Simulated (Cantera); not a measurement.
# Reactions in the system Cr-H-N-O

Source: NASA polynomial tables (part measured, part estimated), evaluated in Cantera. Values are per mole of reaction as written; species without (g) are pure solids or liquids, kept so even where they would boil at 1 bar.

3 H(g) + 3 O(g) + CrN = NH₃(g) + CrO₃(g)

| T (K) | ΔH° (kJ) | ΔS° (J/K) | ΔG° (kJ) | log10 K |
|---|---|---|---|---|
| 575 | -1642.7 | -453.3 | -1382.1 | 125.55 |
| 675 | -1648.4 | -462.4 | -1336.3 | 103.41 |
| 775 | -1653.6 | -469.6 | -1289.7 | 86.92 |
| 875 | -1658.5 | -475.5 | -1242.4 | 74.17 |
| 975 | -1663.0 | -480.4 | -1194.6 | 64.00 |
| 1075 | -1667.2 | -484.5 | -1146.3 | 55.70 |
| 1175 | -1671.3 | -488.1 | -1097.7 | 48.80 |
| 1275 | -1675.1 | -491.3 | -1048.7 | 42.96 |
| 1375 | -1678.8 | -494.1 | -999.5 | 37.97 |

CrN + OH(g) = H(g) + NO(g) + Cr

| T (K) | ΔH° (kJ) | ΔS° (J/K) | ΔG° (kJ) | log10 K |
|---|---|---|---|---|
| 575 | 386.5 | 126.2 | 313.9 | -28.52 |
| 675 | 386.5 | 126.3 | 301.3 | -23.32 |
| 775 | 386.6 | 126.4 | 288.7 | -19.46 |
| 875 | 386.8 | 126.6 | 276.0 | -16.48 |
| 975 | 387.0 | 126.8 | 263.4 | -14.11 |
| 1075 | 387.3 | 127.1 | 250.7 | -12.18 |
| 1175 | 387.7 | 127.5 | 237.9 | -10.58 |
| 1275 | 388.2 | 127.9 | 225.2 | -9.22 |
| 1375 | 388.8 | 128.4 | 212.3 | -8.07 |
